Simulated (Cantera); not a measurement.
What does this Cantera script print?

```python
import numpy as np
import cantera as ct

gas_names = """
    O2 N2
""".split()
cond_names = """
    Ti(a) TiN(s) TiO(a) TiO2(ru) Ti2O3(b) Ti3O5(b) Ti4O7(s)
""".split()


def load(file, names, dense=False):
    # The tables refer to 1 bar. Condensed volumes are neglected.
    table = {s.name: s for s in ct.Species.list_from_file(file)}
    out = []
    for n in names:
        d = dict(table[n].input_data)
        d["thermo"] = dict(d["thermo"], **{"reference-pressure": 1e5})
        if dense:
            d["equation-of-state"] = {"model": "constant-volume", "density": "1e6 g/cm^3"}
        out.append(ct.Species.from_dict(d))
    return out


species = {s.name: s for s in load("nasa_gas.yaml", gas_names) + load("nasa_condensed.yaml", cond_names)}
T = 675
g = {n: (s.thermo.h(T) - T * s.thermo.s(T)) / (ct.gas_constant * T * np.log(10)) for n, s in species.items()}
valid = cond_names  # the entries whose range holds T


def stable(la, lb):
    # potentials (over RT ln 10) of the two non-metals from log10 p(O2) and log10 p(N2) in bar
    mu = {}
    mu["O"] = (g["O2"] + la) / 2
    mu["N"] = (g["N2"] + lb) / 2
    cost = {}
    for n in valid:
        c = species[n].composition
        cost[n] = (g[n] - sum(c.get(e, 0) * m for e, m in mu.items())) / c["Ti"]
    return min(cost, key=cost.get)


results = []
for lb in [0, -2.5, -4.9, -7.4, -9.8, -12.3, -14.7, -17.2, -19.6, -22.1, -24.5, -27]:
    row = [stable(la, lb) for la in [-64, -59, -54, -49, -44, -39, -34, -29, -24, -19, -14, -9, -4, 1]]
    results.append(row)
    print(f"{lb:6.1f}  " + " ".join(f"{valid.index(n):x}" for n in row))
print("key: " + ", ".join(f"{i:x} {n}" for i, n in enumerate(valid)))
```

It prints:

```
   0.0  1 1 1 1 1 3 3 3 3 3 3 3 3 3
  -2.5  1 1 1 1 1 3 3 3 3 3 3 3 3 3
  -4.9  1 1 1 1 3 3 3 3 3 3 3 3 3 3
  -7.4  1 1 1 1 3 3 3 3 3 3 3 3 3 3
  -9.8  1 1 1 1 3 3 3 3 3 3 3 3 3 3
 -12.3  1 1 1 1 3 3 3 3 3 3 3 3 3 3
 -14.7  1 1 1 6 3 3 3 3 3 3 3 3 3 3
 -17.2  1 1 1 6 3 3 3 3 3 3 3 3 3 3
 -19.6  1 1 1 6 3 3 3 3 3 3 3 3 3 3
 -22.1  1 1 4 6 3 3 3 3 3 3 3 3 3 3
 -24.5  1 1 4 6 3 3 3 3 3 3 3 3 3 3
 -27.0  1 1 4 6 3 3 3 3 3 3 3 3 3 3
key: 0 Ti(a), 1 TiN(s), 2 TiO(a), 3 TiO2(ru), 4 Ti2O3(b), 5 Ti3O5(b), 6 Ti4O7(s)
```

Source: NASA polynomial tables (part measured, part estimated), evaluated in Cantera. TiN, TiO: taken at fixed stoichiometry. Not in the tables: Magnéli phases beyond Ti4O7, Ti2N.
